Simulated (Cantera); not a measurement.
Cantera with NASA thermochemical tables; ideal gases at 1 bar, condensed phases pure. Values are per mole of reaction as written; species without (g) are pure solids or liquids, kept so even where they would boil at 1 bar.

2 B + 3 Cl2(g) + 2 NH4Cl ⇌ 2 BN + 8 HCl(g)

```
T (K)  ΔH° (kJ)  ΔS° (J/K)  ΔG° (kJ)  log10 K
-----  --------  ---------  --------  -------
300      -611.2      653.8    -807.4   140.57
448      -618.5      634.7    -902.8   105.27
498         [?]        [?]       [?]      [?]
548      -629.9      610.5    -964.4    91.92
598         [?]        [?]       [?]      [?]
648      -634.6      602.6   -1025.0    82.63
698         [?]        [?]       [?]      [?]
748         [?]        [?]       [?]      [?]
```

**Question.** Some entries are withheld; supply them.

**Answer.** 
- 498, ΔH° (kJ): -628.2
- 498, ΔS° (J/K): 613.7
- 498, ΔG° (kJ): -933.8
- 498, log10 K: 97.94
- 598, ΔH° (kJ): -632.0
- 598, ΔS° (J/K): 606.7
- 598, ΔG° (kJ): -994.8
- 598, log10 K: 86.89
- 698, ΔH° (kJ): -637.6
- 698, ΔS° (J/K): 598.1
- 698, ΔG° (kJ): -1055.1
- 698, log10 K: 78.95
- 748, ΔH° (kJ): -641.0
- 748, ΔS° (J/K): 593.4
- 748, ΔG° (kJ): -1084.8
- 748, log10 K: 75.76
